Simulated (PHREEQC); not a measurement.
Leach liquor

A solution holds 0.99 mmol/kgw H2SO4, 57 mmol/kgw ZnSO4 and 0.032 mmol/kgw NiSO4, at 20 °C. Closed to the air; pH follows from the charge balance.

All values are PHREEQC results (ion-association model, wateq4f.dat), not measurements.

Give the saturation index SI = log(IAP/K) of Goslarite (ZnSO4:7H2O), Morenosite (NiSO4:7H2O), before anything precipitates. Which could form?

Goslarite -2.00; Morenosite -4.80. All of them are undersaturated. (pH 3.05.)
